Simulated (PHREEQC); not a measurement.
Predominance of Ca at 10 °C: total Ca 3e-05 mol/kgw, in an inert sodium salt; pH is set by adding NaOH or an inert acid, and the ionic strength runs from 0.10 to 0.42 mol/kgw over the map. No CO2 enters from the air. The second axis is log10 of total P in mol/kgw; Ca is present as Ca, under 0.21 atm of O2. The run lets Portlandite, Hydroxyapatite precipitate or redissolve, and no other solid.  Each point names the form that holds most of the Ca.

Computed with PHREEQC (ion-association model, wateq4f.dat).

```
log total P | pH from 1 to 9 in steps of 0.67
  -1.2 | 1111111113322
 -1.62 | 1111111111122
 -2.03 | 1111111111122
 -2.45 | 1111111111122
 -2.87 | 1111111111112
 -3.28 | 1111111111112
  -3.7 | 1111111111111
 -4.12 | 1111111111111
 -4.53 | 1111111111111
 -4.95 | 1111111111111
 -5.37 | 1111111111111
 -5.78 | 1111111111111
  -6.2 | 1111111111111
```

Key: 1 = Ca+2, 2 = Hydroxyapatite (solid), 3 = CaHPO4 (aq).

Phases and species missing from the database can't appear, and slow reactions may keep a real system off this map. H3PO4, which wateq4f.dat lacks, is added to it with the constant of phreeqc.dat. Constants without temperature data keep their 25 °C values here.
